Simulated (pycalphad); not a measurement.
Source of the numbers: pycalphad with the COST 507 light-alloy database (1999); pressure 1 atm. The data set is of 1999 and partly superseded. Diffusion is slow at the low end, where real alloys seldom reach equilibrium.

Molar enthalpy of Hf-2.65B (at.%) in equilibrium (SER reference):

```csv
T (°C),H (kJ/mol),phases
3127,142.03,LIQUID
2977,135.48,LIQUID
2827,128.93,LIQUID
2677,122.38,LIQUID
2527,115.83,LIQUID
2377,109.28,LIQUID
2277,104.91,LIQUID
2227,102.73,LIQUID
2077,77.80,BCC_A2 + LIQUID
1927,68.64,BCC_A2 + LIQUID
1877,62.17,BCC_A2 + BM
1827,60.32,BCC_A2 + BM
1777,53.36,HCP_A3 + BM
1627,47.26,HCP_A3 + BM
1477,41.39,HCP_A3 + BM
1327,35.75,HCP_A3 + BM
1177,30.35,HCP_A3 + BM
1027,25.17,HCP_A3 + BM
877,20.20,HCP_A3 + BM
727,15.45,HCP_A3 + BM
577,10.90,HCP_A3 + BM
427,6.54,HCP_A3 + BM
277,2.37,HCP_A3 + BM
```

Cooling from 2227 °C to 1877 °C, across the freezing range, releases 40.6 kJ/mol, or 233 J/g. The slope is 44 J/(mol K) in the liquid and 37 J/(mol K) just below the solidus, where it includes any heat of precipitation. Liquidus 2185 °C, solidus 1881 °C. Changes were sought between steps of 50 K, so a narrower field can be missed.

Database names, with the compositions (at.%) that they take in these runs: BM: Hf 50 B 50. BCC_A2 is bcc; HCP_A3 is hcp.
